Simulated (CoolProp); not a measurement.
CHF3 (R23) at 293.15 K and 19.7 MPa is throttled through a valve to 6.77 MPa with no heat exchange. Each further row changes one setting.

Values from CoolProp's reference Helmholtz-energy equation of state, Penoncello 2003.

```
case                      temperature change (K)                       final phase  final density (kg/m³)
------------------------  ----------------------  --------------------------------  ---------------------
as stated                                   -4.8                            liquid                    988
outlet pressure 2.03 MPa                   -27.4  two-phase, vapour fraction 0.226                    316
outlet pressure 8.8 MPa                     -3.4                            liquid                   1010
```
